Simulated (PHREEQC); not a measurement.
PHREEQC input (ion-association model, wateq4f.dat):

```
SOLUTION 1
  temp 25
  units mmol/kgw
  pH 7 charge
  Cl 24
  Cd 12
  Na 0.61
END
```

Output (species under 1e-12 mol/kgw left out):

```
Initial solution 1.

-----------------------------Solution composition------------------------------

	Elements           Molality       Moles

	Cd                1.200e-02   1.200e-02
	Cl                2.400e-02   2.400e-02
	Na                6.100e-04   6.100e-04

----------------------------Description of solution----------------------------

                                       pH  =   8.436      Charge balance
                                       pe  =   4.000
                        Activity of water  =   0.999
                 Ionic strength (mol/kgw)  =   2.334e-02
                       Mass of water (kg)  =   1.000e+00
                 Total alkalinity (eq/kg)  =   6.100e-04
                       Temperature (°C)  =  25.00
                  Electrical balance (eq)  =   1.225e-13
 Percent error, 100*(Cat-|An|)/(Cat+|An|)  =   0.00
                               Iterations  =   7
                                  Total H  = 1.110130e+02
                                  Total O  = 5.550683e+01

----------------------------Distribution of species----------------------------

                                               Log       Log       Log    mole V
   Species          Molality    Activity  Molality  Activity     Gamma  cm³/mol

   OH-             3.183e-06   2.733e-06    -5.497    -5.563    -0.066     (0)
   H+              4.143e-09   3.662e-09    -8.383    -8.436    -0.054      0.00
   H2O             5.551e+01   9.995e-01     1.744    -0.000     0.000     18.07
Cd            1.200e-02
   Cd+2            5.763e-03   3.195e-03    -2.239    -2.495    -0.256     (0)
   CdCl+           5.336e-03   4.604e-03    -2.273    -2.337    -0.064     (0)
   CdOHCl          5.164e-04   5.191e-04    -3.287    -3.285     0.002     (0)
   CdCl2           2.881e-04   2.896e-04    -3.541    -3.538     0.002     (0)
   CdOH+           8.407e-05   7.255e-05    -4.075    -4.139    -0.064     (0)
   Cd2OH+3         4.280e-06   1.135e-06    -5.369    -5.945    -0.576     (0)
   CdCl3-          3.195e-06   2.757e-06    -5.496    -5.560    -0.064     (0)
   Cd(OH)2         1.058e-06   1.064e-06    -5.976    -5.973     0.002     (0)
   Cd(OH)3-        3.775e-11   3.257e-11   -10.423   -10.487    -0.064     (0)
Cl            2.400e-02
   Cl-             1.756e-02   1.509e-02    -1.755    -1.821    -0.066     (0)
   CdCl+           5.336e-03   4.604e-03    -2.273    -2.337    -0.064     (0)
   CdOHCl          5.164e-04   5.191e-04    -3.287    -3.285     0.002     (0)
   CdCl2           2.881e-04   2.896e-04    -3.541    -3.538     0.002     (0)
   CdCl3-          3.195e-06   2.757e-06    -5.496    -5.560    -0.064     (0)
Na            6.100e-04
   Na+             6.100e-04   5.275e-04    -3.215    -3.278    -0.063     (0)

------------------------------Saturation indices-------------------------------

  Phase               SI** log IAP   log K(298 K,   1 atm)

  Cd(gamma)       -24.09    -10.50   13.59  Cd
  Cd(OH)2           0.73     14.38   13.65  Cd(OH)2
  Cd(OH)2(a)        0.65     14.38   13.73  Cd(OH)2
  CdCl2            -5.46     -6.14   -0.68  CdCl2
  CdCl2:2.5H2O     -4.20     -6.14   -1.94  CdCl2:2.5H2O
  CdCl2:H2O        -4.43     -6.14   -1.71  CdCl2:H2O
  CdMetal         -23.99    -10.50   13.49  Cd
  CdOHCl            0.60      4.12    3.52  CdOHCl
  H2(g)           -24.87    -28.02   -3.15  H2
  H2O(g)           -1.51     -0.00    1.51  H2O
  Halite           -6.68     -5.10    1.58  NaCl
  Monteponite       0.61     14.38   13.77  CdO
  O2(g)           -33.44    -36.34   -2.89  O2

**For a gas, SI = log10(fugacity). Fugacity = pressure * phi / 1 atm.
  For ideal gases, phi = 1.
```

No solid was allowed to form. Saturation is exceeded, for instance for CdOHCl, Cd(OH)2; the values hold only as long as no solid forms. Species that the database lacks are ignored. Rows of some solids may be left out of the saturation table. The pe isn't typed and stays at its default of 4, so the indices of metals, sulfur and redox gases mean little.
